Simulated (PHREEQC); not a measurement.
PHREEQC input (ion-association model, phreeqc.dat):

```
SOLUTION 1
  temp 25
  units mmol/kgw
  pH 7 charge
  S(6) 3.8
  Na 3.8
  K 5.7
  Cl 1.5
END
```

Output:

```
Initial solution 1.

-----------------------------Solution composition------------------------------

	Elements           Molality       Moles

	Cl                1.500e-03   1.500e-03
	K                 5.700e-03   5.700e-03
	Na                3.800e-03   3.800e-03
	S(6)              3.800e-03   3.800e-03

----------------------------Description of solution----------------------------

                                       pH  =  10.545      Charge balance
                                       pe  =   4.000
    Specific Conductance (µS/cm,  25°C)  = 1239
                        Density (g/cm³)  =   0.99765
                               Volume (L)  =   1.00310
                        Activity of water  =   1.000
                 Ionic strength (mol/kgw)  =   1.303e-02
                       Mass of water (kg)  =   1.000e+00
                 Total alkalinity (eq/kg)  =   4.000e-04
                       Temperature (°C)  =  25.00
                  Electrical balance (eq)  =  -1.386e-15
 Percent error, 100*(Cat-|An|)/(Cat+|An|)  =  -0.00
                               Iterations  =  10
                                  Total H  = 1.110128e+02
                                  Total O  = 5.552182e+01

----------------------------Distribution of species----------------------------

                                               Log       Log       Log    mole V
   Species          Molality    Activity  Molality  Activity     Gamma  cm³/mol

   OH-             4.000e-04   3.553e-04    -3.398    -3.449    -0.051     -4.02
   H+              3.148e-11   2.848e-11   -10.502   -10.545    -0.044      0.00
   H2O             5.551e+01   9.997e-01     1.744    -0.000     0.000     18.07
Cl            1.500e-03
   Cl-             1.500e-03   1.334e-03    -2.824    -2.875    -0.051     18.15
H(0)          1.145e-32
   H2              5.725e-33   5.742e-33   -32.242   -32.241     0.001     28.61
K             5.700e-03
   K+              5.609e-03   4.984e-03    -2.251    -2.302    -0.051      9.08
   KSO4-           9.124e-05   8.162e-05    -4.040    -4.088    -0.048     34.18
Na            3.800e-03
   Na+             3.756e-03   3.352e-03    -2.425    -2.475    -0.049     -1.36
   NaSO4-          4.377e-05   3.915e-05    -4.359    -4.407    -0.048     14.45
   NaOH            1.187e-16   1.191e-16   -15.925   -15.924     0.001     (0)
O(0)          2.520e-28
   O2              1.260e-28   1.264e-28   -27.900   -27.898     0.001     30.40
S(6)          3.800e-03
   SO4-2           3.665e-03   2.330e-03    -2.436    -2.633    -0.197     14.82
   KSO4-           9.124e-05   8.162e-05    -4.040    -4.088    -0.048     34.18
   NaSO4-          4.377e-05   3.915e-05    -4.359    -4.407    -0.048     14.45
   HSO4-           7.245e-12   6.453e-12   -11.140   -11.190    -0.050     40.35

------------------------------Saturation indices-------------------------------

  Phase               SI** log IAP   log K(298 K,   1 atm)

  H2(g)           -29.14    -32.24   -3.10  H2
  H2O(g)           -1.50     -0.00    1.50  H2O
  Halite           -6.92     -5.35    1.57  NaCl
  O2(g)           -25.01    -27.90   -2.89  O2
  Sylvite          -6.08     -5.18    0.90  KCl

**For a gas, SI = log10(fugacity). Fugacity = pressure * phi / 1 atm.
  For ideal gases, phi = 1.
```

This is a speciation only: nothing precipitates in the calculation. Complexes and solids missing from the database can't appear. Rows of some solids may be left out of the saturation table. The pe isn't typed and stays at its default of 4, so the indices of metals, sulfur and redox gases mean little.
